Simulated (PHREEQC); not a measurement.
Predominance of Mn at 25 °C: total Mn 1e-05 mol/kgw, in an inert sodium salt; pH is set by adding NaOH or an inert acid, and the ionic strength runs from 0.10 to 0.24 mol/kgw over the map. No CO2 enters from the air. The second axis is pe, inside the stability field of water, with full redox equilibrium. The run lets Pyrochroite, Pyrolusite, Manganite, Hausmannite, Bixbyite precipitate or redissolve, and no other solid.  Each point names the form that holds most of the Mn.

Computed with PHREEQC (ion-association model, wateq4f.dat).

Problem. At pe = 6, how does the predominant form change with pH (grid from 1 to 13, step 1)?

Solution. Mn+2 at pH 1 to 8; Bixbyite (solid) at pH 9 to 10; Pyrolusite (solid) at pH 11 to 13.

Problem. At pe = 12, how does the predominant form change with pH (grid from 1 to 8, step 1)?

Solution. Mn+2 at pH 1 to 5; Pyrolusite (solid) at pH 6 to 8.

Phases and species missing from the database can't appear, and slow reactions may keep a real system off this map.
